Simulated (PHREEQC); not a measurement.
PHREEQC input (ion-association model, phreeqc.dat):

```
SOLUTION 1
  temp 32
  units mol/kgw
  pH 7 charge
  S(6) 0.0096
  Cu(2) 0.0068
  N(5) 0.056
  Cl 0.00026
  Na 0.00026
END
```

Output (species under 1e-08 mol/kgw left out):

```
Initial solution 1.

-----------------------------Solution composition------------------------------

	Elements           Molality       Moles

	Cl                2.600e-04   2.600e-04
	Cu(2)             6.800e-03   6.800e-03
	N(5)              5.600e-02   5.600e-02
	Na                2.600e-04   2.600e-04
	S(6)              9.600e-03   9.600e-03

----------------------------Description of solution----------------------------

                                       pH  =   1.338      Charge balance
                                       pe  =   4.000
    Specific Conductance (µS/cm,  32°C)  = 24184
                        Density (g/cm³)  =   0.99806
                               Volume (L)  =   1.00686
                        Activity of water  =   0.998
                 Ionic strength (mol/kgw)  =   7.649e-02
                       Mass of water (kg)  =   1.000e+00
                 Total alkalinity (eq/kg)  =  -6.160e-02
                       Temperature (°C)  =  32.00
                  Electrical balance (eq)  =  -2.820e-11
 Percent error, 100*(Cat-|An|)/(Cat+|An|)  =  -0.00
                               Iterations  =   8
                                  Total H  = 1.110740e+02
                                  Total O  = 5.571262e+01

----------------------------Distribution of species----------------------------

                                               Log       Log       Log    mole V
   Species          Molality    Activity  Molality  Activity     Gamma  cm³/mol

   H+              5.504e-02   4.594e-02    -1.259    -1.338    -0.078      0.00
   H2O             5.551e+01   9.978e-01     1.744    -0.001     0.000     18.11
Cl            2.600e-04
   Cl-             2.574e-04   2.017e-04    -3.589    -3.695    -0.106     18.46
   CuCl+           2.574e-06   2.023e-06    -5.589    -5.694    -0.105     -0.73
Cu(2)         6.800e-03
   Cu+2            6.238e-03   2.666e-03    -2.205    -2.574    -0.369    -26.08
   CuSO4           5.590e-04   5.690e-04    -3.253    -3.245     0.008     13.88
   CuCl+           2.574e-06   2.023e-06    -5.589    -5.694    -0.105     -0.73
N(5)          5.600e-02
   NO3-            5.600e-02   4.326e-02    -1.252    -1.364    -0.112     30.33
Na            2.600e-04
   Na+             2.587e-04   2.065e-04    -3.587    -3.685    -0.098     -0.82
   NaSO4-          1.343e-06   1.078e-06    -5.872    -5.967    -0.096     15.72
S(6)          9.600e-03
   HSO4-           6.561e-03   5.211e-03    -2.183    -2.283    -0.100     40.92
   SO4-2           2.479e-03   9.972e-04    -2.606    -3.001    -0.395     16.23
   CuSO4           5.590e-04   5.690e-04    -3.253    -3.245     0.008     13.88
   NaSO4-          1.343e-06   1.078e-06    -5.872    -5.967    -0.096     15.72

------------------------------Saturation indices-------------------------------

  Phase               SI** log IAP   log K(305 K,   1 atm)

  H2(g)           -10.74    -13.86   -3.12  H2
  H2O(g)           -1.33     -0.00    1.33  H2O
  Halite           -8.96     -7.38    1.58  NaCl
  O2(g)           -59.53    -62.46   -2.94  O2

**For a gas, SI = log10(fugacity). Fugacity = pressure * phi / 1 atm.
  For ideal gases, phi = 1.
```

No solid was allowed to form. Rows of some solids may be left out of the saturation table. The pe isn't typed and stays at its default of 4, so the indices of metals, sulfur and redox gases mean little. Solids whose constants lack an enthalpy keep their 25 °C log K in the table.
